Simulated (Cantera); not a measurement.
Input (Python, Cantera):

```python
import numpy as np
import cantera as ct

gas = ct.Solution("gri30.yaml")
gas.TPX = 1075, 101325, {'C2H4': 0.018, 'O2': 0.049, 'N2': 1}
reactor = ct.IdealGasConstPressureReactor(gas, energy="off", clone=False)
net = ct.ReactorNet([reactor])
net.rtol, net.atol = 1e-08, 1e-18
show = ['C2H4', 'O2', 'C2H', 'H2', 'HO2']
times = np.geomspace(3e-05, 1, 10)

steps = ct.SolutionArray(gas, extra=["t"])
rows = []
print(f"{'t/s':>10s}{'T/K':>9s}{'P/Pa':>11s}" + "".join(f"{s:>11s}" for s in show))
for t in times:
    while net.time < t:
        t_next = net.step()
        steps.append(gas.state, t=t_next)
    rows.append([np.interp(t, steps.t, y) for y in (steps.T, steps.P, *steps(*show).X.T)])
    print(f"{t:10.3e}{rows[-1][0]:9.1f}{rows[-1][1]:11.4g}" + "".join(f"{x:11.3e}" for x in rows[-1][2:]))
rate = np.gradient(steps.T, steps.t)
print("integrator steps:", len(steps.t))
if steps.T.max() > steps.T[0] + 200:
    print(f"time of steepest temperature rise: {steps.t[rate.argmax()]:.4e} s")
gas.TPX = 1075, 101325, {'C2H4': 0.018, 'O2': 0.049, 'N2': 1}
gas.equilibrate("TP")
print(f"equilibrium (TP): T = {gas.T:.1f} K  " + "  ".join(f"{s} {gas[s].X[0]:.3e}" for s in show))
```

Output:

```
       t/s      T/K       P/Pa       C2H4         O2        C2H         H2        HO2
 3.000e-05   1075.0  1.013e+05  1.687e-02  4.592e-02  1.109e-26  1.161e-10  2.214e-14
 9.543e-05   1075.0  1.013e+05  1.687e-02  4.592e-02  5.545e-26  3.692e-10  1.292e-13
 3.035e-04   1075.0  1.013e+05  1.687e-02  4.592e-02  2.197e-25  1.174e-09  5.651e-13
 9.655e-04   1075.0  1.013e+05  1.687e-02  4.592e-02  1.136e-24  3.735e-09  2.496e-12
 3.071e-03   1075.0  1.013e+05  1.687e-02  4.592e-02  1.062e-23  1.188e-08  1.607e-11
 9.769e-03   1075.0  1.013e+05  1.687e-02  4.592e-02  4.424e-22  3.784e-08  3.287e-10
 3.107e-02   1075.0  1.013e+05  1.687e-02  4.592e-02  9.095e-17  6.049e-07  2.608e-06
 9.884e-02   1075.0  1.013e+05  2.354e-17  7.532e-07  8.025e-23  3.336e-03  5.920e-10
 3.144e-01   1075.0  1.013e+05  1.333e-16  9.770e-09  1.718e-23  3.896e-03  7.829e-12
 1.000e+00   1075.0  1.013e+05  3.410e-16  5.390e-10  9.822e-24  4.129e-03  4.112e-13
integrator steps: 3239
equilibrium (TP): T = 1075.0 K  C2H4 1.713e-19  O2 1.757e-17  C2H 3.213e-30  H2 4.810e-03  HO2 1.338e-21
```

Detailed kinetics in Cantera: GRI-Mech 3.0 (53 species, 325 reactions). GRI-Mech 3.0 was tuned for natural gas; its chemistry of ethylene as a main component is partial and can be far from experiment. The temperature is held fixed by assumption; the heat of reaction is taken as removed at once.
